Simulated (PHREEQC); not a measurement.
PHREEQC input (ion-association model, phreeqc.dat):

```
SOLUTION 1
  temp 25
  units mmol/kgw
  pH 7 charge
  Br 4
  Sr 2
END
```

Output:

```
Initial solution 1.

-----------------------------Solution composition------------------------------

	Elements           Molality       Moles

	Br                4.000e-03   4.000e-03
	Sr                2.000e-03   2.000e-03

----------------------------Description of solution----------------------------

                                       pH  =   6.994      Charge balance
                                       pe  =   4.000
    Specific Conductance (µS/cm,  25°C)  = 498
                        Density (g/cm³)  =   0.99747
                               Volume (L)  =   1.00303
                        Activity of water  =   1.000
                 Ionic strength (mol/kgw)  =   6.000e-03
                       Mass of water (kg)  =   1.000e+00
                 Total alkalinity (eq/kg)  =   3.598e-19
                       Temperature (°C)  =  25.00
                  Electrical balance (eq)  =   4.456e-14
 Percent error, 100*(Cat-|An|)/(Cat+|An|)  =   0.00
                               Iterations  =   4
                                  Total H  = 1.110124e+02
                                  Total O  = 5.550622e+01

----------------------------Distribution of species----------------------------

                                               Log       Log       Log    mole V
   Species          Molality    Activity  Molality  Activity     Gamma  cm³/mol

   H+              1.092e-07   1.015e-07    -6.962    -6.994    -0.032      0.00
   OH-             1.084e-07   9.976e-08    -6.965    -7.001    -0.036     -4.06
   H2O             5.551e+01   9.999e-01     1.744    -0.000     0.000     18.07
Br            4.000e-03
   Br-             4.000e-03   3.676e-03    -2.398    -2.435    -0.037     24.60
H(0)          1.455e-25
   H2              7.276e-26   7.286e-26   -25.138   -25.137     0.001     28.61
O(0)          0.000e+00
   O2              0.000e+00   0.000e+00   -42.106   -42.105     0.001     30.40
Sr            2.000e-03
   Sr+2            2.000e-03   1.453e-03    -2.699    -2.838    -0.139    -17.65
   SrOH+           7.964e-10   7.347e-10    -9.099    -9.134    -0.035     (0)

------------------------------Saturation indices-------------------------------

  Phase               SI** log IAP   log K(298 K,   1 atm)

  H2(g)           -22.04    -25.14   -3.10  H2
  H2O(g)           -1.50     -0.00    1.50  H2O
  O2(g)           -39.21    -42.11   -2.89  O2

**For a gas, SI = log10(fugacity). Fugacity = pressure * phi / 1 atm.
  For ideal gases, phi = 1.
```

No solid was allowed to form. Rows of some solids may be left out of the saturation table. The pe isn't typed and stays at its default of 4, so the indices of metals, sulfur and redox gases mean little.
